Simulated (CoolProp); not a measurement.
The fluid at 512.42 K and 5.17 MPa flows at 1.4 m/s in a round tube of 2 mm bore and 45 µm roughness, fully developed (64/Re and Nu = 3.66 if laminar; Colebrook and Gnielinski if turbulent). The same conditions are run with several fluids, on thermodynamics alone (safety and materials aside).

Values from CoolProp's reference Helmholtz-energy equation of state of each fluid (water: Wagner 2002; n-octane: Beckmüller 2019; toluene: Lemmon 2006; o-xylene: Zhou 2012; n-dodecane: Lemmon 2004).

Problem. Rank water, n-octane, toluene, o-xylene, n-dodecane by Reynolds number, highest first.

Solution. water (20400), toluene (15400), n-octane (14800), o-xylene (12800), n-dodecane (8870)

| fluid | Darcy friction factor | pressure drop (Pa/m) | heat-transfer coefficient (W/(m² K)) | mass flow (kg/h) |
|---|---|---|---|---|
| water | 0.0526 | 21100 | 38200 | 12.9 |
| n-octane | 0.0533 | 13200 | 5440 | 7.99 |
| toluene | 0.0532 | 16600 | 6000 | 10.1 |
| o-xylene | 0.0536 | 17900 | 5390 | 10.8 |
| n-dodecane | 0.0547 | 15800 | 4470 | 9.31 |

Transport values come from each fluid's own correlations.
